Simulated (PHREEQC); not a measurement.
Part of a PHREEQC output (ion-association model, phreeqc.dat) (species under 1e-09 mol/kgw left out):

```
Initial solution 1.

-----------------------------Solution composition------------------------------

	Elements           Molality       Moles

	B                 3.000e-02   3.000e-02
	Cu(2)             1.500e-02   1.500e-02
	F                 1.200e-01   1.200e-01
	Na                7.200e-02   7.200e-02
	S(6)              2.760e-01   2.760e-01

----------------------------Description of solution----------------------------

                                       pH  =   0.710      Charge balance
                                       pe  =   4.000
    Specific Conductance (µS/cm,  20°C)  = 71029
                        Density (g/cm³)  =   1.02050
                               Volume (L)  =   1.01162
                        Activity of water  =   0.989
                 Ionic strength (mol/kgw)  =   3.938e-01
                       Mass of water (kg)  =   1.000e+00
                 Total alkalinity (eq/kg)  =  -5.700e-01
                       Temperature (°C)  =  20.00
                  Electrical balance (eq)  =   3.376e-12
 Percent error, 100*(Cat-|An|)/(Cat+|An|)  =   0.00
                               Iterations  =   9
                                  Total H  = 1.115098e+02
                                  Total O  = 5.661890e+01

----------------------------Distribution of species----------------------------

                                               Log       Log       Log    mole V
   Species          Molality    Activity  Molality  Activity     Gamma  cm³/mol

   H+              2.520e-01   1.950e-01    -0.599    -0.710    -0.111      0.00
   H2O             5.551e+01   9.890e-01     1.744    -0.005     0.000     18.05
B             3.000e-02
   BF4-            2.661e-02   1.949e-02    -1.575    -1.710    -0.135     (0)
   H3BO3           2.610e-03   2.857e-03    -2.583    -2.544     0.039     38.83
   BF3OH-          7.173e-04   5.253e-04    -3.144    -3.280    -0.135     (0)
   BF2(OH)2-       6.590e-05   4.826e-05    -4.181    -4.316    -0.135     (0)
   BF(OH)3-        6.754e-08   4.947e-08    -7.170    -7.306    -0.135     (0)
Cu(2)         1.500e-02
   Cu+2            1.019e-02   2.754e-03    -1.992    -2.560    -0.568    -25.54
   CuSO4           4.804e-03   5.260e-03    -2.318    -2.279     0.039     12.42
   CuF+            2.995e-06   2.194e-06    -5.524    -5.659    -0.135     (0)
F             1.200e-01
   BF4-            2.661e-02   1.949e-02    -1.575    -1.710    -0.135     (0)
   HF              1.121e-02   1.227e-02    -1.950    -1.911     0.039     12.26
   BF3OH-          7.173e-04   5.253e-04    -3.144    -3.280    -0.135     (0)
   F-              7.015e-05   4.586e-05    -4.154    -4.339    -0.185     -0.85
   BF2(OH)2-       6.590e-05   4.826e-05    -4.181    -4.316    -0.135     (0)
   CuF+            2.995e-06   2.194e-06    -5.524    -5.659    -0.135     (0)
   HF2-            2.828e-06   2.071e-06    -5.549    -5.684    -0.135     22.35
   NaF             1.199e-06   1.312e-06    -5.921    -5.882     0.039      7.06
   BF(OH)3-        6.754e-08   4.947e-08    -7.170    -7.306    -0.135     (0)
Na            7.200e-02
   Na+             6.869e-02   4.973e-02    -1.163    -1.303    -0.140     -0.98
   NaSO4-          3.306e-03   2.338e-03    -2.481    -2.631    -0.150     19.34
   NaF             1.199e-06   1.312e-06    -5.921    -5.882     0.039      7.06
S(6)          2.760e-01
   HSO4-           2.254e-01   1.651e-01    -0.647    -0.782    -0.135     40.42
   SO4-2           4.245e-02   9.689e-03    -1.372    -2.014    -0.642     15.95
   CuSO4           4.804e-03   5.260e-03    -2.318    -2.279     0.039     12.42
   NaSO4-          3.306e-03   2.338e-03    -2.481    -2.631    -0.150     19.34

------------------------------Saturation indices-------------------------------

  Phase               SI** log IAP   log K(293 K,   1 atm)

  H2(g)            -9.46    -12.55   -3.09  H2
  H2O(g)           -1.64     -0.00    1.63  H2O
  O2(g)           -66.08    -68.94   -2.85  O2

**For a gas, SI = log10(fugacity). Fugacity = pressure * phi / 1 atm.
  For ideal gases, phi = 1.
```

What share of the F does its main species hold, and what mean charge does dissolved F carry?

BF4- holds 89 % of the F; over all its species the charge per F is -0.23.

No solid was allowed to form. Species that the database lacks are ignored. Real BF4- forms and hydrolyses slowly; the run takes it at equilibrium. Rows of some solids may be left out of the saturation table. The pe isn't typed and stays at its default of 4, so the indices of metals, sulfur and redox gases mean little. The printed conductance leaves out ions that have no diffusion coefficient in the database.
